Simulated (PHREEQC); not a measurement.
0.04 g of hydrous ferric oxide (600 m²/g; 0.2 weak and 0.005 strong sites per Fe, Dzombak-Morel constants, diffuse double layer) in 1 kg of water with 0.001 mol/kgw of an inert sodium salt and 2.8e-07 mol/kgw CdCl2 and 1.3e-05 mol/kgw NaH2PO4, at 25 °C; the pH is set by adding NaOH or the inert anion's acid. O2 is buffered at 0.21 atm. CO2 from the air is kept out. Precipitation was switched off in this run.

The series has 17 steps of pH, from 3 to 11.

Model: ion-association model, wateq4f.dat, run in PHREEQC.

### Question
Near which pH is half of the Cd sorbed, and on which side is more sorbed?

### Answer
Near pH 6.6, with more sorbed at higher pH.

### Question
Near which pH is half of the P sorbed, and on which side is more sorbed?

### Answer
Near pH 8.6, with more sorbed at lower pH.

### Question
At which pH does the surface charge pass through zero?

### Answer
Near pH 7.7.

Complexes and solids missing from the database can't appear. H3PO4, which wateq4f.dat lacks, is added to it with the constant of phreeqc.dat. The database has no phosphate complexes of Cd. The oxide is taken as insoluble; below pH 4 it would dissolve.
